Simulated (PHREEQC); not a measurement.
Consider water at 25 °C with 0.0091 mol HF, 0.1 mol (CH3)4NF and 0.3 mol H3PO4 per kg of water. Closed to the air; pH follows from the charge balance.

Model: ion-association model, phreeqc.dat, run in PHREEQC.

Each row changes one thing in this solution. No solid was allowed to form.

```json
[
 {"case": "as made", "pH": "1.81", "ionic strength (mol/kgw)": "0.119", "H3PO4 (mol/kgw)": "0.189", "H2PO4- (mol/kgw)": "0.111", "HF (mol/kgw)": "0.0988", "F- (mol/kgw)": "0.00589"},
 {"case": "HF from 0.0091 to 0.0182 mol/kgw", "pH": "1.81", "ionic strength (mol/kgw)": "0.119", "H3PO4 (mol/kgw)": "(withheld)", "H2PO4- (mol/kgw)": "0.110", "HF (mol/kgw)": "0.107", "F- (mol/kgw)": "0.00631"},
 {"case": "HF left out", "pH": "1.82", "ionic strength (mol/kgw)": "0.119", "H3PO4 (mol/kgw)": "0.189", "H2PO4- (mol/kgw)": "0.111", "HF (mol/kgw)": "0.0907", "F- (mol/kgw)": "0.00546"},
 {"case": "(CH3)4NF left out", "pH": "1.38", "ionic strength (mol/kgw)": "0.0494", "H3PO4 (mol/kgw)": "0.251", "H2PO4- (mol/kgw)": "0.0492", "HF (mol/kgw)": "0.00891", "F- (mol/kgw)": "0.000175"},
 {"case": "temperature from 25 to 50 °C", "pH": "1.92", "ionic strength (mol/kgw)": "0.115", "H3PO4 (mol/kgw)": "0.192", "H2PO4- (mol/kgw)": "0.108", "HF (mol/kgw)": "(withheld)", "F- (mol/kgw)": "0.00475"},
 {"case": "0.24 mol/kgw HCl added", "pH": "0.89", "ionic strength (mol/kgw)": "0.263", "H3PO4 (mol/kgw)": "0.279", "H2PO4- (mol/kgw)": "0.0215", "HF (mol/kgw)": "0.107", "F- (mol/kgw)": "0.000868"},
 {"case": "(CH3)4NF from 0.1 to 0.02 mol/kgw", "pH": "1.47", "ionic strength (mol/kgw)": "0.0602", "H3PO4 (mol/kgw)": "0.240", "H2PO4- (mol/kgw)": "0.0595", "HF (mol/kgw)": "0.0283", "F- (mol/kgw)": "(withheld)"}
]
```

**Question.** Fill in the missing entries.

**Answer.** 
- HF from 0.0091 to 0.0182 mol/kgw, H3PO4 (mol/kgw): 0.190
- temperature from 25 to 50 °C, HF (mol/kgw): 0.100
- (CH3)4NF from 0.1 to 0.02 mol/kgw, F- (mol/kgw): 0.000702

Species that the database lacks are ignored. (CH3)4N+ isn't in the database: it is added as a free cation with an ion size of 4 Å. At this temperature some constants are extrapolated from 25 °C, and those without enthalpy data are left unchanged.
